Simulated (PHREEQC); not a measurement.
K2CO3 is added in steps, without added water, to 1 kg of water holding 6.4 mmol/kgw NaH2PO4, 22 mmol/kgw NH3 and 0.31 mmol/kgw KCl, at 25 °C. Oxygen alone is held at its pressure in air (log pO2 = -0.68). CO2 from the air is kept out. Only these solids could form: Halite, Sylvite.

Base run: PHREEQC, ion-association model, phreeqc.dat. Each further column changes one thing. The table gives CO3-2 (mol/kgw).

| K2CO3 added (mol) | base | Davies equation for every ion | metal-ligand complexes left out | Debye-Hückel limiting law | all activity coefficients set to 1 |
|---|---|---|---|---|---|
| 0 | 0 | 0 | 0 | 0 | 0 |
| 0.001375 | 0.000405 | 0.000410 | 0.000416 | 0.000435 | 0.000304 |
| 0.00275 | 0.000939 | 0.000950 | 0.000969 | 0.00101 | 0.000722 |
| 0.004125 | 0.00160 | 0.00162 | 0.00166 | 0.00171 | 0.00127 |
| 0.0055 | 0.00238 | 0.00240 | 0.00247 | 0.00252 | 0.00193 |
| 0.006875 | 0.00325 | 0.00328 | 0.00339 | 0.00344 | 0.00271 |
| 0.00825 | 0.00420 | 0.00424 | 0.00439 | 0.00443 | 0.00358 |
| 0.009625 | 0.00522 | 0.00526 | 0.00545 | 0.00548 | 0.00452 |
| 0.011 | 0.00628 | 0.00633 | 0.00657 | 0.00658 | 0.00552 |

Carbamate, which ammonia and carbonate form, is missing from the database.
